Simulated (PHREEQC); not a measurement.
PHREEQC input (ion-association model, phreeqc.dat):

```
SOLUTION 1
  temp 14
  units mol/kgw
  pH 7 charge
  Br 0.21
  K 0.21
  Na 0.0027
END
```

Output:

```
Initial solution 1.

-----------------------------Solution composition------------------------------

	Elements           Molality       Moles

	Br                2.100e-01   2.100e-01
	K                 2.100e-01   2.100e-01
	Na                2.700e-03   2.700e-03

----------------------------Description of solution----------------------------

                                       pH  =  11.663      Charge balance
                                       pe  =   4.000
    Specific Conductance (µS/cm,  14°C)  = 19173
                        Density (g/cm³)  =   1.01726
                               Volume (L)  =   1.00771
                        Activity of water  =   0.993
                 Ionic strength (mol/kgw)  =   2.127e-01
                       Mass of water (kg)  =   1.000e+00
                 Total alkalinity (eq/kg)  =   2.700e-03
                       Temperature (°C)  =  14.00
                  Electrical balance (eq)  =  -4.439e-13
 Percent error, 100*(Cat-|An|)/(Cat+|An|)  =  -0.00
                               Iterations  =   7
                                  Total H  = 1.110151e+02
                                  Total O  = 5.550892e+01

----------------------------Distribution of species----------------------------

                                               Log       Log       Log    mole V
   Species          Molality    Activity  Molality  Activity     Gamma  cm³/mol

   OH-             2.700e-03   1.906e-03    -2.569    -2.720    -0.151     -4.10
   H+              2.720e-12   2.171e-12   -11.565   -11.663    -0.098      0.00
   H2O             5.551e+01   9.928e-01     1.744    -0.003     0.000     18.03
Br            2.100e-01
   Br-             2.100e-01   1.456e-01    -0.678    -0.837    -0.159     24.26
H(0)          7.118e-35
   H2              3.559e-35   3.737e-35   -34.449   -34.427     0.021     28.62
K             2.100e-01
   K+              2.100e-01   1.493e-01    -0.678    -0.826    -0.148      8.93
Na            2.700e-03
   Na+             2.700e-03   2.022e-03    -2.569    -2.694    -0.126     -1.56
   NaOH            3.669e-16   3.854e-16   -15.435   -15.414     0.021     (0)
O(0)          1.154e-27
   O2              5.772e-28   6.062e-28   -27.239   -27.217     0.021     29.40

------------------------------Saturation indices-------------------------------

  Phase               SI** log IAP   log K(287 K,   1 atm)

  H2(g)           -31.36    -34.43   -3.07  H2
  H2O(g)           -1.80     -0.00    1.80  H2O
  O2(g)           -24.41    -27.22   -2.80  O2

**For a gas, SI = log10(fugacity). Fugacity = pressure * phi / 1 atm.
  For ideal gases, phi = 1.
```

No solid was allowed to form. Constants without temperature data keep their 25 °C values here. Rows of some solids may be left out of the saturation table. The pe isn't typed and stays at its default of 4, so the indices of metals, sulfur and redox gases mean little. Solids whose constants lack an enthalpy keep their 25 °C log K in the table.
